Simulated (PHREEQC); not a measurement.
Consider water at 20 °C with 0.0038 mol/kgw NaHCO3, 0.000188 mol/kgw K2HPO4 and 0.00064 mol/kgw NaCl. Closed to the air; pH follows from the charge balance.

The numbers come from PHREEQC with the ion-association model, phreeqc.dat.

```json
{
 "pH": "8.35",
 "ionic_strength": "0.00502 mol/kgw",
 "specific_conductance": "410 µS/cm",
 "total_alkalinity": "3.99 meq/kg"
}
```

| species | molality | activity | log γ |
|---|---|---|---|
| Na+ | 0.00443 | 0.00411 | -0.032 |
| HCO3- | 0.00371 | 0.00345 | -0.032 |
| Cl- | 0.000640 | 0.000593 | -0.033 |
| K+ | 0.000376 | 0.000348 | -0.033 |
| HPO4-2 | 0.000176 | 0.000131 | -0.128 |
| CO3-2 | 4.37e-5 | 3.26e-5 | -0.127 |
| CO2 | 3.70e-5 | 3.70e-5 | 0.001 |

No solid was allowed to form. Species that the database lacks are ignored.
